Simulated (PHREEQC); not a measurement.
A solution holds 0.016 mol NaNO3, 0.0073 mol CuSO4 and 0.34 mol Fe(NO3)3 per kg of water, at 5 °C. Closed to the air; pH follows from the charge balance.

All values are PHREEQC results (ion-association model, wateq4f.dat), not measurements.

Task: Give the saturation index SI = log(IAP/K) of Chalcanthite (CuSO4:5H2O), Hematite (Fe2O3), Jarosite-Na (NaFe3(SO4)2(OH)6), Goethite (FeOOH), before anything precipitates. Which could form?

Result: Chalcanthite -4.70; Hematite +10.15; Jarosite-Na -1.48; Goethite +4.11. Supersaturated: Hematite, Goethite. (pH 1.88.)

Ionic strength above about 0.7 mol/kgw puts this run outside the model's range. Constants without temperature data keep their 25 °C values here.
